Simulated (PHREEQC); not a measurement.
0.56 g of hydrous ferric oxide (600 m²/g; 0.2 weak and 0.005 strong sites per Fe, Dzombak-Morel constants, diffuse double layer) in 1 kg of water with 0.005 mol/kgw of an inert sodium salt and 1.5 mmol/kgw MgCl2 and 0.19 mmol/kgw MnCl2, at 25 °C; the pH is set by adding NaOH or the inert anion's acid. The system is closed to oxygen. CO2 from the air is kept out. Nothing may precipitate in this run.

The series has 17 steps of pH, from 4 to 12.

Equilibrium calculation in PHREEQC: ion-association model, wateq4f.dat.

**Question.** Near which pH is half of the Mn sorbed, and on which side is more sorbed?

**Answer.** Near pH 7.4, with more sorbed at higher pH.

Along this series the solution becomes supersaturated in solids that the run did not let form, among them Brucite, Pyrochroite.
